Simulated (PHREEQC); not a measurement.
Part of a PHREEQC output (ion-association model, wateq4f.dat) (species under 1e-09 mol/kgw left out):

```
Initial solution 1.

-----------------------------Solution composition------------------------------

	Elements           Molality       Moles

	B                 1.083e-01   1.083e-01
	Cu(2)             5.300e-02   5.300e-02
	F                 4.240e-01   4.240e-01
	N(5)              2.800e-02   2.800e-02

----------------------------Description of solution----------------------------

                                       pH  =   1.661      Charge balance
                                       pe  =   4.000
                        Activity of water  =   0.996
                 Ionic strength (mol/kgw)  =   1.860e-01
                       Mass of water (kg)  =   1.000e+00
                 Total alkalinity (eq/kg)  =  -3.460e-01
                       Temperature (°C)  =  20.00
                  Electrical balance (eq)  =   1.943e-12
 Percent error, 100*(Cat-|An|)/(Cat+|An|)  =   0.00
                               Iterations  =  11
                                  Total H  = 1.110644e+02
                                  Total O  = 5.560564e+01

----------------------------Distribution of species----------------------------

                                               Log       Log       Log    mole V
   Species          Molality    Activity  Molality  Activity     Gamma  cm³/mol

   H+              2.725e-02   2.185e-02    -1.565    -1.661    -0.096      0.00
   H2O             5.551e+01   9.962e-01     1.744    -0.002     0.000     18.05
B             1.083e-01
   BF4-            1.006e-01   6.939e-02    -0.998    -1.159    -0.161     (0)
   BF3OH-          3.664e-03   2.528e-03    -2.436    -2.597    -0.161     (0)
   H3BO3           3.617e-03   3.775e-03    -2.442    -2.423     0.019     (0)
   BF2(OH)2-       4.550e-04   3.139e-04    -3.342    -3.503    -0.161     (0)
   BF(OH)3-        6.302e-07   4.348e-07    -6.200    -6.362    -0.161     (0)
Cu(2)         5.300e-02
   Cu+2            5.287e-02   1.783e-02    -1.277    -1.749    -0.472     (0)
   CuF+            1.258e-04   9.449e-05    -3.900    -4.025    -0.124     (0)
   CuOH+           1.121e-08   8.130e-09    -7.951    -8.090    -0.139     (0)
F             4.240e-01
   BF4-            1.006e-01   6.939e-02    -0.998    -1.159    -0.161     (0)
   HF              8.763e-03   9.146e-03    -2.057    -2.039     0.019     (0)
   BF3OH-          3.664e-03   2.528e-03    -2.436    -2.597    -0.161     (0)
   BF2(OH)2-       4.550e-04   3.139e-04    -3.342    -3.503    -0.161     (0)
   F-              4.270e-04   3.052e-04    -3.370    -3.515    -0.146     (0)
   H2F2            2.496e-04   2.605e-04    -3.603    -3.584     0.019     (0)
   CuF+            1.258e-04   9.449e-05    -3.900    -4.025    -0.124     (0)
   HF2-            1.437e-05   1.027e-05    -4.843    -4.988    -0.146     (0)
   BF(OH)3-        6.302e-07   4.348e-07    -6.200    -6.362    -0.161     (0)
N(5)          2.800e-02
   NO3-            2.800e-02   1.968e-02    -1.553    -1.706    -0.153     (0)

------------------------------Saturation indices-------------------------------

  Phase               SI** log IAP   log K(293 K,   1 atm)

  Cu(OH)2          -7.26      1.57    8.83  Cu(OH)2
  Cu2(OH)3NO3      -9.68     -0.23    9.46  Cu2(OH)3NO3
  CuF2             -8.33     -8.78   -0.45  CuF2
  CuF2:2H2O        -4.28     -8.78   -4.50  CuF2:2H2O
  H2(g)           -11.32    -14.45   -3.13  H2
  H2O(g)           -1.64     -0.00    1.64  H2O
  O2(g)           -62.27    -65.13   -2.85  O2
  Tenorite         -6.24      1.57    7.81  CuO

**For a gas, SI = log10(fugacity). Fugacity = pressure * phi / 1 atm.
  For ideal gases, phi = 1.
```

### Question
What share of the F does its main species hold, and what mean charge does dissolved F carry?

### Answer
BF4- holds 95 % of the F; over all its species the charge per F is -0.25.

No solid was allowed to form. Real BF4- forms and hydrolyses slowly; the run takes it at equilibrium. Rows of some solids may be left out of the saturation table. The pe isn't typed and stays at its default of 4, so the indices of metals, sulfur and redox gases mean little.
